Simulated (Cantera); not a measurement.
Adiabatic ignition

An adiabatic, constant-volume homogeneous reactor starts with 10.4 % C2H4, 18.3 % O2, 69.1 % N2, 2.19 % H2, equivalence ratio 1.8, at 1500 K and 1.01 bar.

Cantera simulation using GRI-Mech 3.0 (53 species, 325 reactions); the numbers are that mechanism's predictions, not measurements. GRI-Mech 3.0 was tuned for natural gas; its chemistry of ethylene as a main component is partial and can be far from experiment. Above 3000 K some thermodynamic fits are extrapolated.

```json
[
 {"t (s)": "1.00e-6", "T (K)": "1500", "P (bar)": "1.01", "x C2H4": "0.104", "x O2": "0.183", "x CO": "1.47e-8", "x CH2O": "5.66e-9", "x O": "3.92e-9", "x H2O2": "1.83e-11", "x C2H2": "1.06e-6"},
 {"t (s)": "2.56e-6", "T (K)": "1500", "P (bar)": "1.01", "x C2H4": "0.104", "x O2": "0.183", "x CO": "1.56e-7", "x CH2O": "5.55e-8", "x O": "1.76e-8", "x H2O2": "1.91e-10", "x C2H2": "2.73e-6"},
 {"t (s)": "6.54e-6", "T (K)": "1500", "P (bar)": "1.01", "x C2H4": "0.104", "x O2": "0.183", "x CO": "3.47e-6", "x CH2O": "1.21e-6", "x O": "2.40e-7", "x H2O2": "5.04e-9", "x C2H2": "7.45e-6"},
 {"t (s)": "1.67e-5", "T (K)": "1522", "P (bar)": "1.03", "x C2H4": "0.0982", "x O2": "0.177", "x CO": "0.00262", "x CH2O": "0.00104", "x O": "0.000152", "x H2O2": "6.50e-5", "x C2H2": "0.000447"},
 {"t (s)": "4.28e-5", "T (K)": "3102", "P (bar)": "2.43", "x C2H4": "<1e-12", "x O2": "0.00129", "x CO": "0.156", "x CH2O": "1.50e-8", "x O": "0.00290", "x H2O2": "1.10e-7", "x C2H2": "<1e-12"},
 {"t (s)": "0.000109", "T (K)": "3055", "P (bar)": "2.40", "x C2H4": "<1e-12", "x O2": "0.00145", "x CO": "0.156", "x CH2O": "1.27e-8", "x O": "0.00332", "x H2O2": "1.02e-7", "x C2H2": "<1e-12"},
 {"t (s)": "0.000280", "T (K)": "3047", "P (bar)": "2.40", "x C2H4": "<1e-12", "x O2": "0.00139", "x CO": "0.156", "x CH2O": "1.26e-8", "x O": "0.00322", "x H2O2": "9.77e-8", "x C2H2": "<1e-12"},
 {"t (s)": "0.000715", "T (K)": "3046", "P (bar)": "2.39", "x C2H4": "<1e-12", "x O2": "0.00137", "x CO": "0.156", "x CH2O": "1.26e-8", "x O": "0.00318", "x H2O2": "9.66e-8", "x C2H2": "<1e-12"},
 {"t (s)": "0.00183", "T (K)": "3046", "P (bar)": "2.39", "x C2H4": "<1e-12", "x O2": "0.00137", "x CO": "0.156", "x CH2O": "1.26e-8", "x O": "0.00318", "x H2O2": "9.66e-8", "x C2H2": "<1e-12"},
 {"t (s)": "0.00468", "T (K)": "3046", "P (bar)": "2.39", "x C2H4": "<1e-12", "x O2": "0.00137", "x CO": "0.156", "x CH2O": "1.26e-8", "x O": "0.00318", "x H2O2": "9.66e-8", "x C2H2": "<1e-12"},
 {"t (s)": "0.0120", "T (K)": "3046", "P (bar)": "2.39", "x C2H4": "<1e-12", "x O2": "0.00137", "x CO": "0.156", "x CH2O": "1.26e-8", "x O": "0.00318", "x H2O2": "9.66e-8", "x C2H2": "<1e-12"},
 {"t (s)": "0.0306", "T (K)": "3046", "P (bar)": "2.39", "x C2H4": "<1e-12", "x O2": "0.00137", "x CO": "0.156", "x CH2O": "1.26e-8", "x O": "0.00318", "x H2O2": "9.66e-8", "x C2H2": "<1e-12"},
 {"t (s)": "0.0782", "T (K)": "3046", "P (bar)": "2.39", "x C2H4": "<1e-12", "x O2": "0.00137", "x CO": "0.156", "x CH2O": "1.26e-8", "x O": "0.00318", "x H2O2": "9.66e-8", "x C2H2": "<1e-12"},
 {"t (s)": "0.200", "T (K)": "3046", "P (bar)": "2.39", "x C2H4": "<1e-12", "x O2": "0.00137", "x CO": "0.156", "x CH2O": "1.26e-8", "x O": "0.00318", "x H2O2": "9.66e-8", "x C2H2": "<1e-12"}
]
```
x: mole fraction; the columns are a selection and need not sum to one.

```
Quantity                                                             Value
---------------------------------  ---------------------------------------
time of steepest temperature rise                                  23.0 µs
temperature at 0.200 s                                              3046 K
equilibrium temperature                                             3046 K
x(C2H4) at 0.200 s                   <1e-12 (gas-phase equilibrium <1e-12)
x(O2) at 0.200 s                   0.00137 (gas-phase equilibrium 0.00137)
x(CO) at 0.200 s                       0.156 (gas-phase equilibrium 0.156)
```
